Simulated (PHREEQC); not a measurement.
A made-up water analysis in mmol/kgw, 20 °C, pH 5.65, pe 12.3:

```tsv
constituent	mmol/kgw
Na	0.145
K	0.0492
Ca	0.0725
Mg	0.16
Cl	0.194
S(6)	0.0706
Alkalinity (meq/kgw)	0.312
Ba	8.42e-05
B	0.000182
Li	0.00725
```

Valence states are taken as typed.

Computed with PHREEQC (ion-association model, phreeqc.dat).

Each row changes one thing in this solution. No solid was allowed to form.

```tsv
case	CO2 (mol/kgw)	SO4-2 (mol/kgw)	MgSO4 (mol/kgw)	CaSO4 (mol/kgw)	MgHCO3+ (mol/kgw)	CaHCO3+ (mol/kgw)	SI of Barite (BaSO4)	SI of Gypsum (CaSO4:2H2O)
as made	0.00163	6.82e-5	1.68e-6	6.36e-7	4.96e-7	2.30e-7	-1.48	-3.85
pH from 5.65 to 5.5 at the same alkalinity	0.00232	6.82e-5	1.68e-6	6.36e-7	4.97e-7	2.30e-7	-1.48	-3.85
pH from 5.65 to 6.15 at the same alkalinity	0.000514	6.82e-5	1.69e-6	6.36e-7	4.93e-7	2.28e-7	-1.48	-3.85
Ba from 8.42e-05 to 4.21e-05 mmol/kgw	0.00163	6.82e-5	1.68e-6	6.36e-7	4.96e-7	2.30e-7	-1.78	-3.85
S(6) from 0.0706 to 0.212 mmol/kgw	0.00163	0.000205	…	…	4.78e-7	2.22e-7	-1.04	-3.39
temperature from 20 to 50 °C at the same typed pH	0.00131	6.64e-5	3.31e-6	7.52e-7	5.88e-7	…	-1.75	-3.83
```

Task: Fill in the missing entries.

Result: 
- S(6) from 0.0706 to 0.212 mmol/kgw, MgSO4 (mol/kgw): 4.80e-6
- S(6) from 0.0706 to 0.212 mmol/kgw, CaSO4 (mol/kgw): 1.82e-6
- temperature from 20 to 50 °C at the same typed pH, CaHCO3+ (mol/kgw): 3.13e-7

At this temperature some constants are extrapolated from 25 °C, and those without enthalpy data are left unchanged.
